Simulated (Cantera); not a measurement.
## Dilute partial oxidation

A perfectly stirred reactor is fed with 2.91 % C2H4, 0.213 % O2, 96.9 % N2, equivalence ratio 41, at 500000 Pa; it is held at 1348 K, and followed from long to short residence time.

Model: GRI-Mech 3.0 (53 species, 325 reactions), integrated in Cantera. GRI-Mech 3.0 was tuned for natural gas; its chemistry of ethylene as a main component is partial and can be far from experiment. GRI-Mech 3.0 stops at C3 and has no aromatics, soot or wall deposition, so with more carbon than oxygen in the feed, carbon stays in small species such as C2H2 where larger ones or solid carbon would form.

| τ (s) | x C2H4 | x O2 | x HO2 | x O | x CH2O | x C2H2 | x CH3 |
|---|---|---|---|---|---|---|---|
| 27 | 0.00291 | 3.39e-6 | 5.97e-10 | 2.52e-12 | 1.51e-7 | 0.0206 | 1.24e-6 |
| 6.2 | 0.00342 | 9.17e-6 | 2.44e-9 | 1.07e-11 | 4.31e-7 | 0.0209 | 1.35e-6 |
| 1.4 | 0.00413 | 2.16e-5 | 9.46e-9 | 4.64e-11 | 1.08e-6 | 0.0207 | 1.72e-6 |
| 0.33 | 0.00518 | 4.66e-5 | 3.22e-8 | 1.94e-10 | 2.57e-6 | 0.0200 | 2.60e-6 |
| 0.078 | 0.00716 | 9.50e-5 | 9.70e-8 | 8.11e-10 | 6.12e-6 | 0.0183 | 4.52e-6 |
| 0.018 | 0.0108 | 0.000183 | 2.64e-7 | 3.48e-9 | 1.50e-5 | 0.0148 | 8.60e-6 |
| 0.0042 | 0.0162 | 0.000332 | 6.44e-7 | 1.47e-8 | 3.58e-5 | 0.00997 | 1.67e-5 |
| 0.00097 | 0.0215 | 0.000602 | 1.50e-6 | 5.82e-8 | 7.55e-5 | 0.00529 | 3.16e-5 |
x: mole fraction; the columns are a selection and need not sum to one.
